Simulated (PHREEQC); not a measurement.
Solution (10 °C): 0.28 mol/kgw NaHSO4, 0.00012 mol/kgw K2HPO4 and 0.00012 mol/kgw KCl. Closed to the air; pH follows from the charge balance.

Equilibrium calculation in PHREEQC: ion-association model, wateq4f.dat.

Each row changes one thing in this solution. This is a speciation only: nothing precipitates in the calculation.

| case | pH | ionic strength (mol/kgw) | Na+ (mol/kgw) | HSO4- (mol/kgw) | SO4-2 (mol/kgw) | NaSO4- (mol/kgw) | SI of Mirabilite (Na2SO4:10H2O) |
|---|---|---|---|---|---|---|---|
| as made | 1.07 | 0.454 | 0.257 | 0.170 | 0.0868 | 0.0228 | -1.38 |
| diluted 10-fold with water | 1.82 | 0.0621 | 0.0271 | ? | 0.0170 | 0.000916 | -3.59 |
| 0.11 mol/kgw CdSO4 added | 1.07 | 0.597 | 0.258 | 0.167 | 0.0907 | 0.0218 | -1.42 |
| 0.044 mol/kgw NaHCO3 added | 1.18 | ? | 0.294 | 0.150 | ? | 0.0295 | -1.22 |
| KCl replaced by KOH at the same molality | 1.07 | 0.454 | 0.257 | 0.170 | 0.0869 | 0.0228 | -1.38 |
| NaHSO4 from 0.28 to 0.056 mol/kgw | 1.59 | 0.114 | 0.0535 | 0.0248 | 0.0287 | ? | -2.90 |
| K2HPO4 from 0.00012 to 1.2e-05 mol/kgw | 1.07 | 0.454 | 0.257 | 0.170 | 0.0868 | 0.0227 | -1.38 |

Question: Complete the blanks.

Answer: 
- diluted 10-fold with water, HSO4- (mol/kgw): 0.0101
- 0.044 mol/kgw NaHCO3 added, ionic strength (mol/kgw): 0.480
- 0.044 mol/kgw NaHCO3 added, SO4-2 (mol/kgw): 0.100
- NaHSO4 from 0.28 to 0.056 mol/kgw, NaSO4- (mol/kgw): 0.00252

H3PO4, which wateq4f.dat lacks, is added to it with the constant of phreeqc.dat. Constants without temperature data keep their 25 °C values here. The database has no phosphate complexes of Cd.
